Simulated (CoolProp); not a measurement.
A single-stage vapour-compression cycle with the fluid: evaporating at 300.15 K (dew point), condensing at 367.15 K (bubble point), superheat 0 K, subcooling 0 K, compressor efficiency 0.9, no pressure losses. The same conditions are run with several fluids, on thermodynamics alone (safety and materials aside).

Values from CoolProp's reference Helmholtz-energy equation of state of each fluid (acetone: Lemmon 2006; vinyl chloride: Thol 2022; R1336mzz(E): Akasaka 2023; methanol: de Reuck 1993; n-hexane: Thol 2019; R124: de Vries 1995).

Problem. Rank acetone, vinyl chloride, R1336mzz(E), methanol, n-hexane, R124 by cooling COP, highest first.

Solution. methanol (3.37), acetone (3.29), vinyl chloride (2.98), n-hexane (2.78), R124 (2.14), R1336mzz(E) (2.05)

```csv
fluid,pressure ratio,discharge temperature (K),refrigerating effect (kJ/kg),volumetric capacity (kJ/m³)
acetone,9.51,390.1,381,305
vinyl chloride,4.91,395.6,210,2390
R1336mzz(E),6.33,367.1,54.7,812
methanol,15.5,476.1,978,243
n-hexane,9.58,367.2,202,156
R124,5.19,367.2,60.9,1530
```

The compression ends wet for: R1336mzz(E); n-hexane; R124.
